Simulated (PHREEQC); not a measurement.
PHREEQC input (ion-association model, wateq4f.dat):

```
SOLUTION 1
  temp 25
  units mmol/kgw
  pH 7 charge
  Cl 16.93
  Cu(2) 8.3
  Na 0.33
END
```

Output (species under 1e-12 mol/kgw left out):

```
Initial solution 1.

-----------------------------Solution composition------------------------------

	Elements           Molality       Moles

	Cl                1.693e-02   1.693e-02
	Cu(2)             8.300e-03   8.300e-03
	Na                3.300e-04   3.300e-04

----------------------------Description of solution----------------------------

                                       pH  =   4.804      Charge balance
                                       pe  =   4.000
                        Activity of water  =   1.000
                 Ionic strength (mol/kgw)  =   2.480e-02
                       Mass of water (kg)  =   1.000e+00
                 Total alkalinity (eq/kg)  =   1.215e-13
                       Temperature (°C)  =  25.00
                  Electrical balance (eq)  =   2.170e-13
 Percent error, 100*(Cat-|An|)/(Cat+|An|)  =   0.00
                               Iterations  =   9
                                  Total H  = 1.110125e+02
                                  Total O  = 5.550623e+01

----------------------------Distribution of species----------------------------

                                               Log       Log       Log    mole V
   Species          Molality    Activity  Molality  Activity     Gamma  cm³/mol

   H+              1.783e-05   1.572e-05    -4.749    -4.804    -0.055      0.00
   OH-             7.446e-10   6.367e-10    -9.128    -9.196    -0.068     (0)
   H2O             5.551e+01   9.996e-01     1.744    -0.000     0.000     18.07
Cl            1.693e-02
   Cl-             1.672e-02   1.431e-02    -1.777    -1.844    -0.068     (0)
   CuCl+           2.061e-04   1.768e-04    -3.686    -3.752    -0.067     (0)
   CuCl2           1.351e-06   1.359e-06    -5.869    -5.867     0.002     (0)
   CuCl3-          8.043e-11   6.900e-11   -10.095   -10.161    -0.067     (0)
Cu(2)         8.300e-03
   Cu+2            8.075e-03   4.592e-03    -2.093    -2.338    -0.245     (0)
   CuCl+           2.061e-04   1.768e-04    -3.686    -3.752    -0.067     (0)
   Cu2(OH)2+2      6.827e-06   3.731e-06    -5.166    -5.428    -0.262     (0)
   CuOH+           3.404e-06   2.920e-06    -5.468    -5.535    -0.067     (0)
   CuCl2           1.351e-06   1.359e-06    -5.869    -5.867     0.002     (0)
   Cu(OH)2         3.858e-07   3.880e-07    -6.414    -6.411     0.002     (0)
   CuCl3-          8.043e-11   6.900e-11   -10.095   -10.161    -0.067     (0)
Na            3.300e-04
   Na+             3.300e-04   2.843e-04    -3.481    -3.546    -0.065     (0)

------------------------------Saturation indices-------------------------------

  Phase               SI** log IAP   log K(298 K,   1 atm)

  Atacamite         0.55      7.89    7.34  Cu2(OH)3Cl
  Cu(OH)2          -1.37      7.27    8.64  Cu(OH)2
  H2(g)           -17.61    -20.76   -3.15  H2
  H2O(g)           -1.51     -0.00    1.51  H2O
  Halite           -6.97     -5.39    1.58  NaCl
  Melanothallite   -9.76     -6.03    3.73  CuCl2
  O2(g)           -47.97    -50.87   -2.89  O2
  Tenorite         -0.35      7.27    7.62  CuO

**For a gas, SI = log10(fugacity). Fugacity = pressure * phi / 1 atm.
  For ideal gases, phi = 1.
```

Precipitation was switched off in this run. The solution is supersaturated, for example in Atacamite, so a real one may precipitate; this is no full list. Species that the database lacks are ignored. Rows of some solids may be left out of the saturation table. The pe isn't typed and stays at its default of 4, so the indices of metals, sulfur and redox gases mean little.
